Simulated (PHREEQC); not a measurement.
Dissolve 0.00058 mol/kgw CaSO4, 0.0008 mol/kgw NaF and 7.5e-07 mol/kgw H4SiO4 at 79 °C. Closed to the air; pH follows from the charge balance.

Equilibrium calculation in PHREEQC: ion-association model, phreeqc.dat.

Task: Give the saturation index SI = log(IAP/K) of Chalcedony (SiO2), Fluorite (CaF2), Gypsum (CaSO4:2H2O), before anything precipitates. Which could form?

Result: Chalcedony -3.11; Fluorite +0.58; Gypsum -2.03. Supersaturated: Fluorite. (pH 6.62.)

Constants without temperature data keep their 25 °C values here. SiF6-2 is the database's only silicon fluoride.
